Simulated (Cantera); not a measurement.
Source: NASA polynomial tables (part measured, part estimated), evaluated in Cantera. Values are per mole of reaction as written; species without (g) are pure solids or liquids, kept so even where they would boil at 1 bar.

0.6667 Fe + Cl2(g) → 0.6667 FeCl3, with ΔH° = -266.2 kJ and ΔS° = -146.3 J/K at 300 K.

Question: How far is the shortcut ΔG° ≈ ΔH°(300 K) − T·ΔS°(300 K) from the full temperature-dependent value at 525, 550, 575, 600, 625, 650, 675, 700, 725, 750 K?

Answer: 
```tsv
T (K)	shortcut (kJ)	full (kJ)	difference (kJ)	difference in log10 K	condensed phases
525	-189.4	-190.5	1.1	-0.11	Fe(α), FeCl3(s)
550	-185.8	-187.1	1.4	-0.13	Fe(α), FeCl3(s)
575	-182.1	-183.8	1.7	-0.15	Fe(α), FeCl3(s)
600	-178.5	-181.6	3.1	-0.27	Fe(α), FeCl3(l)
625	-174.8	-179.5	4.7	-0.40	Fe(α), FeCl3(l)
650	-171.1	-177.5	6.4	-0.51	Fe(α), FeCl3(l)
675	-167.5	-175.5	8.0	-0.62	Fe(α), FeCl3(l)
700	-163.8	-173.5	9.7	-0.73	Fe(α), FeCl3(l)
725	-160.2	-171.6	11.4	-0.82	Fe(α), FeCl3(l)
750	-156.5	-169.7	13.2	-0.92	Fe(α), FeCl3(l)
```
The shortcut ignores heat capacities and the phase changes listed.
